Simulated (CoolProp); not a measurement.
The fluid at 365.6 K and 0.518 MPa is throttled through a valve to 0.132 MPa with no heat exchange. The same conditions are run with several fluids, on thermodynamics alone (safety and materials aside).

Model: reference Helmholtz-energy equation of state of each fluid (R22: Kamei 1995; R1234ze(Z): Akasaka 2019; R1123: Akasaka 2020; R1234ze(E): Thol 2016; dimethyl ether: Wu 2011), in CoolProp.

| fluid | temperature change (K) | final density (kg/m³) |
|---|---|---|
| R22 | -4.7 | ___ |
| R1234ze(Z) | ___ | ___ |
| R1123 | ___ | 3.62 |
| R1234ze(E) | -4.4 | 5.09 |
| dimethyl ether | -4.7 | ___ |

Task: Fill in the missing entries.

Result: 
- R22, final density (kg/m³): 3.84
- R1234ze(Z), temperature change (K): -7.8
- R1234ze(Z), final density (kg/m³): 5.20
- R1123, temperature change (K): -3.0
- dimethyl ether, final density (kg/m³): 2.05
